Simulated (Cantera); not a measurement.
Input: 1 mol TiN, 1.2 mol H₂O, 0.57 mol H₂, held at 5900 Pa.

Points: T (K) = 1123, 1223, 1323, 1423, 1523, 1623, 1723, 1823, 1923, 2023.

Cantera's Mixture.equilibrate('TP', solver="vcs", rtol=1e-11, max_steps=5000) on the NASA tables stopped like this:

```
*******************************************************************************
CanteraError thrown by VCS_SOLVE::solve_tp_inner:
vcs_solve_TP: ERROR on step change wt[32:Ti4O7(s)]: -6.938893903907228e-18 < 0.0
*******************************************************************************
```

**Question.** What got this run through?

**Answer.** One answer among several that fit: The failure is numerical, not chemical. The same input converged with solver="gibbs", rtol=1e-10, max_steps=50000, and the result passed a check of the equilibrium conditions:
```
log10 of partial pressures in bar; condensed amounts in mol
       T/K        H2        N2         H       H2O    TiN(s)  Ti2O3(b)  Ti3O5(b)  Ti4O7(s)
      1123    -1.306    -2.019    -8.024    -5.067    0.3145         0         0    0.1714
      1223    -1.306    -2.019    -7.175    -4.910    0.3145         0         0    0.1714
      1323    -1.310    -2.001    -6.455    -4.795    0.2803         0    0.2399         0
      1423    -1.310    -2.001    -5.833    -4.702    0.2804         0    0.2399         0
      1523    -1.310    -2.002    -5.291    -4.623    0.2805         0    0.2398         0
      1623    -1.318    -1.964    -4.819    -4.560    0.2007    0.3997         0         0
      1723    -1.318    -1.964    -4.398    -4.520    0.2007    0.3996         0         0
      1823    -1.319    -1.964    -4.023    -4.486    0.2008    0.3996         0         0
      1923    -1.320    -1.965    -3.686    -4.456    0.2009    0.3996         0         0
      2023    -1.321    -1.965    -3.382    -4.432    0.2009    0.3995         0         0
```

The gas is ideal and each condensed phase is pure. Mutual solubility and eutectic melting of coexisting phases are not modelled. TiN: taken at fixed stoichiometry. Condensed phases not in the tables: Magnéli phases beyond Ti4O7.
